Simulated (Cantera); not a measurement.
A freely propagating, adiabatic, planar premixed flame of C₂H₆ : O₂ : N₂ = 1 : 4.61 : 17.3 (molar parts), equivalence ratio 0.76, unburnt at 300 K and 7500 Torr; mixture-averaged transport, grid criteria slope 0.08 and curve 0.16, no radiation.

Model: GRI-Mech 3.0 (53 species, 325 reactions), integrated in Cantera. Burning velocities carry a grid error of a few per cent, more on coarse grids.

x: mole fraction of selected species; z is measured from the peak of heat release.

```tsv
z (mm)	T (K)	u (m/s)	x C₂H₆	x O₂	x CH₃	x OH	x CO	x H
-0.279	301	0.131	0.0436	0.201	<1e-8	<1e-8	7.86e-6	<1e-8
-0.186	305	0.133	0.0436	0.201	<1e-8	<1e-8	7.02e-5	<1e-8
-0.140	327	0.142	0.0433	0.199	<1e-8	<1e-8	0.000396	<1e-8
-0.0931	453	0.198	0.0411	0.188	<1e-8	<1e-8	0.00246	<1e-8
-0.0466	?	0.403	?	?	?	?	?	?
-0.0233	1286	0.578	0.0120	0.110	6.08e-5	2.20e-5	0.0192	1.23e-5
0	1666	0.752	0.000406	0.0715	0.000231	0.000833	0.0253	0.000276
0.0233	1834	0.823	1.46e-7	0.0557	8.95e-6	0.00243	0.0162	0.000342
0.0466	1901	0.850	<1e-8	0.0509	2.35e-7	0.00259	0.00870	0.000213
0.0931	1955	0.870	<1e-8	0.0479	<1e-8	?	?	?
0.186	1981	0.881	<1e-8	0.0468	<1e-8	0.00128	0.000827	1.44e-5
0.373	1989	0.884	<1e-8	0.0466	<1e-8	0.000912	0.000230	4.39e-6
0.745	1990	0.884	<1e-8	0.0465	<1e-8	0.000856	0.000154	3.46e-6
```

Question: What belongs in the gaps?

Answer: 
- -0.0466, T (K): 905
- -0.0466, x C₂H₆: 0.0278
- -0.0466, x O₂: 0.147
- -0.0466, x CH₃: 3.37e-7
- -0.0466, x OH: 3.11e-8
- -0.0466, x CO: 0.0110
- -0.0466, x H: 1.10e-8
- 0.0931, x OH: 0.00203
- 0.0931, x CO: 0.00316
- 0.0931, x H: 7.14e-5
